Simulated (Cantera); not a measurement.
Gas-phase reforming

An isothermal, constant-pressure homogeneous reactor starts with 62.5 % CH₄, 23.8 % H₂O, 13.8 % H₂, at 1250 K and 470000 Pa.

Computed with Cantera and GRI-Mech 3.0 (53 species, 325 reactions). GRI-Mech 3.0 stops at C3 and has no aromatics, soot or wall deposition, so with more carbon than oxygen in the feed, carbon stays in small species such as C2H2 where larger ones or solid carbon would form.

```json
[
 {"t (s)": "1.00e-6", "x CH₄": "0.625", "x H₂O": "0.237", "x H₂": "0.138", "x CH₂": "<1e-12", "x HCO": "<1e-12", "x CH₂CO": "<1e-12", "x H₂O₂": "<1e-12"},
 {"t (s)": "7.17e-6", "x CH₄": "0.625", "x H₂O": "0.237", "x H₂": "0.138", "x CH₂": "<1e-12", "x HCO": "<1e-12", "x CH₂CO": "<1e-12", "x H₂O₂": "<1e-12"},
 {"t (s)": "5.14e-5", "x CH₄": "0.625", "x H₂O": "0.237", "x H₂": "0.138", "x CH₂": "<1e-12", "x HCO": "<1e-12", "x CH₂CO": "<1e-12", "x H₂O₂": "<1e-12"},
 {"t (s)": "0.000368", "x CH₄": "0.625", "x H₂O": "0.237", "x H₂": "0.138", "x CH₂": "<1e-12", "x HCO": "<1e-12", "x CH₂CO": "<1e-12", "x H₂O₂": "<1e-12"},
 {"t (s)": "0.00264", "x CH₄": "0.625", "x H₂O": "0.237", "x H₂": "0.138", "x CH₂": "<1e-12", "x HCO": "<1e-12", "x CH₂CO": "<1e-12", "x H₂O₂": "<1e-12"},
 {"t (s)": "0.0189", "x CH₄": "0.625", "x H₂O": "0.237", "x H₂": "0.138", "x CH₂": "<1e-12", "x HCO": "<1e-12", "x CH₂CO": "<1e-12", "x H₂O₂": "<1e-12"},
 {"t (s)": "0.136", "x CH₄": "0.624", "x H₂O": "0.237", "x H₂": "0.138", "x CH₂": "<1e-12", "x HCO": "<1e-12", "x CH₂CO": "2.63e-11", "x H₂O₂": "<1e-12"},
 {"t (s)": "0.973", "x CH₄": "0.621", "x H₂O": "0.237", "x H₂": "0.140", "x CH₂": "<1e-12", "x HCO": "<1e-12", "x CH₂CO": "1.08e-8", "x H₂O₂": "<1e-12"},
 {"t (s)": "6.97", "x CH₄": "0.596", "x H₂O": "0.235", "x H₂": "0.158", "x CH₂": "<1e-12", "x HCO": "<1e-12", "x CH₂CO": "1.93e-7", "x H₂O₂": "<1e-12"},
 {"t (s)": "50.0", "x CH₄": "0.551", "x H₂O": "0.229", "x H₂": "0.192", "x CH₂": "1.87e-12", "x HCO": "1.48e-12", "x CH₂CO": "4.65e-7", "x H₂O₂": "<1e-12"}
]
```
x: mole fraction; the columns are a selection and need not sum to one.

Equilibrium at this temperature and pressure: CH₄ 0.262, H₂O 0.000418, H₂ 0.576, CH₂ <1e-12, HCO 6.81e-10, CH₂CO 1.24e-7, H₂O₂ <1e-12 (gas phase only).
